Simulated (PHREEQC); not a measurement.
Part of a PHREEQC output (ion-association model, phreeqc.dat) (species under 1e-09 mol/kgw left out):

```
Initial solution 1.

-----------------------------Solution composition------------------------------

	Elements           Molality       Moles

	Cl                2.420e-01   2.420e-01
	Cu(2)             7.500e-03   7.500e-03
	K                 1.700e-01   1.700e-01
	S(6)              7.500e-03   7.500e-03

----------------------------Description of solution----------------------------

                                       pH  =   1.279      Charge balance
                                       pe  =   4.000
    Specific Conductance (µS/cm,  41°C)  = 58575
                        Density (g/cm³)  =   1.00193
                               Volume (L)  =   1.01454
                        Activity of water  =   0.992
                 Ionic strength (mol/kgw)  =   2.558e-01
                       Mass of water (kg)  =   1.000e+00
                 Total alkalinity (eq/kg)  =  -7.200e-02
                       Temperature (°C)  =  41.00
                  Electrical balance (eq)  =   5.421e-17
 Percent error, 100*(Cat-|An|)/(Cat+|An|)  =   0.00
                               Iterations  =  10
                                  Total H  = 1.110844e+02
                                  Total O  = 5.553622e+01

----------------------------Distribution of species----------------------------

                                               Log       Log       Log    mole V
   Species          Molality    Activity  Molality  Activity     Gamma  cm³/mol

   H+              6.719e-02   5.265e-02    -1.173    -1.279    -0.106      0.00
   H2O             5.551e+01   9.917e-01     1.744    -0.004     0.000     18.16
Cl            2.420e-01
   Cl-             2.397e-01   1.655e-01    -0.620    -0.781    -0.161     18.78
   CuCl+           2.054e-03   1.424e-03    -2.687    -2.846    -0.159     -2.01
   CuCl2           1.406e-04   1.492e-04    -3.852    -3.826     0.026     46.08
   CuCl3-          1.653e-07   1.146e-07    -6.782    -6.941    -0.159     (0)
Cu(2)         7.500e-03
   Cu+2            5.151e-03   1.520e-03    -2.288    -2.818    -0.530    -25.81
   CuCl+           2.054e-03   1.424e-03    -2.687    -2.846    -0.159     -2.01
   CuSO4           1.542e-04   1.636e-04    -3.812    -3.786     0.026     14.71
   CuCl2           1.406e-04   1.492e-04    -3.852    -3.826     0.026     46.08
   CuCl3-          1.653e-07   1.146e-07    -6.782    -6.941    -0.159     (0)
K             1.700e-01
   K+              1.693e-01   1.162e-01    -0.771    -0.935    -0.164      9.82
   KSO4-           6.959e-04   5.047e-04    -3.157    -3.297    -0.139     34.85
S(6)          7.500e-03
   HSO4-           4.811e-03   3.517e-03    -2.318    -2.454    -0.136     41.53
   SO4-2           1.839e-03   4.745e-04    -2.735    -3.324    -0.588     17.90
   KSO4-           6.959e-04   5.047e-04    -3.157    -3.297    -0.139     34.85
   CuSO4           1.542e-04   1.636e-04    -3.812    -3.786     0.026     14.71

------------------------------Saturation indices-------------------------------

  Phase               SI** log IAP   log K(314 K,   1 atm)

  H2(g)           -10.64    -13.77   -3.13  H2
  H2O(g)           -1.12     -0.00    1.12  H2O
  O2(g)           -56.95    -59.94   -2.99  O2
  Sylvite          -2.69     -1.72    0.98  KCl

**For a gas, SI = log10(fugacity). Fugacity = pressure * phi / 1 atm.
  For ideal gases, phi = 1.
```

Problem. What share of the S does its main species hold, and what mean charge does dissolved S carry?

Solution. HSO4- holds 64 % of the S; over all its species the charge per S is -1.22.

No solid was allowed to form. Species that the database lacks are ignored. Away from 25 °C the constants follow the database's enthalpies or fits; those with neither stay at their 25 °C values. Rows of some solids may be left out of the saturation table. The pe isn't typed and stays at its default of 4, so the indices of metals, sulfur and redox gases mean little. Solids whose constants lack an enthalpy keep their 25 °C log K in the table.
